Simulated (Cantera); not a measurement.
A perfectly stirred reactor is fed with 0.310 % C2H4, 2.72 % O2, 97.0 % N2, equivalence ratio 0.34, at 10.0 bar; it is held at 1550 K, and followed from long to short residence time.

Cantera simulation using GRI-Mech 3.0 (53 species, 325 reactions); the numbers are that mechanism's predictions, not measurements. GRI-Mech 3.0 was tuned for natural gas; its chemistry of ethylene as a main component is partial and can be far from experiment.

x: mole fraction; the columns are a selection and need not sum to one.

```
τ (s)     x C2H4    x O2  x CH2CO     x C2H    x H2O
-------  -------  ------  -------  --------  -------
12       6.48e-8  0.0178      ___  1.63e-12  0.00620
2.2      2.37e-7  0.0178      ___  6.52e-12  0.00620
0.40     7.62e-7  0.0178      ___  2.26e-11  0.00619
0.071    2.29e-6  0.0179      ___  6.99e-11  0.00618
0.013    6.21e-6  0.0180      ___  1.89e-10  0.00615
0.0023   1.61e-5  0.0182      ___  4.99e-10  0.00608
0.00041  4.21e-5  0.0189      ___   1.56e-9  0.00590
```

Task: Fill in the missing entries.

Result: 
- 12, x CH2CO: 2.26e-8
- 2.2, x CH2CO: 9.19e-8
- 0.40, x CH2CO: 3.37e-7
- 0.071, x CH2CO: 1.18e-6
- 0.013, x CH2CO: 3.75e-6
- 0.0023, x CH2CO: 1.12e-5
- 0.00041, x CH2CO: 2.98e-5
